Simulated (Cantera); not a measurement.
## Equilibrium for carbothermic reduction: PbO + CO + N₂ + CH₄

Input: 1 mol PbO, 0.93 mol CO, 9.9 mol N₂, 3.6 mol CH₄, equilibrated at 300 Pa.

Method: chemical equilibrium by Gibbs-energy minimisation in Cantera with the NASA 1993 tables (ideal gas, pure condensed phases). Candidate condensed phases: C, C₆H₆, C₇H₈, C₈H₁₈, H₂O, Pb, PbO, PbO₂, Pb₃O₄; 139 gas species. Rates play no part.

| T (°C) | log p N₂ | log p H₂ | log p CO | log p Pb | log p H | log p HCN | log p HNC | n C(graphite) |
|---|---|---|---|---|---|---|---|---|
| 1077 | -2.83 | -2.97 | -3.54 | -3.82 | -7.11 | -6.39 | -8.39 | 2.60 |
| 1152 | -2.83 | -2.97 | -3.54 | -3.82 | -6.65 | -6.12 | -8.00 | 2.59 |
| 1227 | -2.83 | -2.97 | -3.54 | -3.82 | -6.24 | -5.87 | -7.65 | 2.59 |
| 1302 | -2.83 | -2.97 | -3.54 | -3.82 | -5.87 | -5.66 | -7.33 | 2.58 |
| 1377 | -2.83 | -2.97 | -3.54 | -3.82 | -5.53 | -5.46 | -7.04 | 2.58 |
| 1452 | -2.83 | -2.97 | -3.54 | -3.83 | -5.22 | -5.28 | -6.77 | 2.56 |
| 1527 | -2.83 | -2.97 | -3.54 | -3.83 | -4.93 | -5.11 | -6.53 | 2.54 |
| 1602 | -2.83 | -2.98 | -3.54 | -3.83 | -4.67 | -4.96 | -6.31 | 2.52 |
| 1677 | -2.83 | -2.98 | -3.54 | -3.83 | -4.43 | -4.83 | -6.11 | 2.49 |
| 1752 | -2.84 | -2.99 | -3.54 | -3.83 | -4.21 | -4.70 | -5.93 | 2.45 |
log p: log10 of the partial pressure in bar; n: condensed amount in mol.

From 1077 °C to 1752 °C the condensed part is C(graphite). The main Pb-bearing gas is Pb throughout.
